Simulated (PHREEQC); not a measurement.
PHREEQC input (ion-association model, phreeqc.dat):

```
SOLUTION 1
  temp 25
  units mol/kgw
  pH 7 charge
  F 0.52
  Na 0.26
END
```

Output (species under 1e-12 mol/kgw left out):

```
Initial solution 1.

-----------------------------Solution composition------------------------------

	Elements           Molality       Moles

	F                 5.200e-01   5.200e-01
	Na                2.600e-01   2.600e-01

----------------------------Description of solution----------------------------

                                       pH  =   2.967      Charge balance
                                       pe  =   4.000
    Specific Conductance (µS/cm,  25°C)  = 16533
                        Density (g/cm³)  =   1.00917
                               Volume (L)  =   1.00688
                        Activity of water  =   0.989
                 Ionic strength (mol/kgw)  =   2.507e-01
                       Mass of water (kg)  =   1.000e+00
                 Total alkalinity (eq/kg)  =  -2.600e-01
                       Temperature (°C)  =  25.00
                  Electrical balance (eq)  =  -8.733e-10
 Percent error, 100*(Cat-|An|)/(Cat+|An|)  =  -0.00
                               Iterations  =   7
                                  Total H  = 1.112724e+02
                                  Total O  = 5.550622e+01

----------------------------Distribution of species----------------------------

                                               Log       Log       Log    mole V
   Species          Molality    Activity  Molality  Activity     Gamma  cm³/mol

   H+              1.367e-03   1.078e-03    -2.864    -2.967    -0.103      0.00
   OH-             1.347e-11   9.278e-12   -10.870   -11.033    -0.162     -3.39
   H2O             5.551e+01   9.885e-01     1.744    -0.005     0.000     18.07
F             5.200e-01
   HF              1.629e-01   1.726e-01    -0.788    -0.763     0.025     12.50
   F-              1.550e-01   1.067e-01    -0.810    -0.972    -0.162     -0.87
   HF2-            9.572e-02   7.067e-02    -1.019    -1.151    -0.132     22.50
   NaF             1.066e-02   1.129e-02    -1.972    -1.947     0.025      7.26
Na            2.600e-01
   Na+             2.493e-01   1.839e-01    -0.603    -0.735    -0.132     -0.87
   NaF             1.066e-02   1.129e-02    -1.972    -1.947     0.025      7.26

------------------------------Saturation indices-------------------------------

  Phase               SI** log IAP   log K(298 K,   1 atm)

  H2(g)           -13.98    -17.08   -3.10  H2
  H2O(g)           -1.51     -0.01    1.50  H2O
  O2(g)           -55.33    -58.22   -2.89  O2

**For a gas, SI = log10(fugacity). Fugacity = pressure * phi / 1 atm.
  For ideal gases, phi = 1.
```

No solid was allowed to form. Species that the database lacks are ignored. Rows of some solids may be left out of the saturation table. The pe isn't typed and stays at its default of 4, so the indices of metals, sulfur and redox gases mean little. The printed conductance leaves out ions that have no diffusion coefficient in the database.
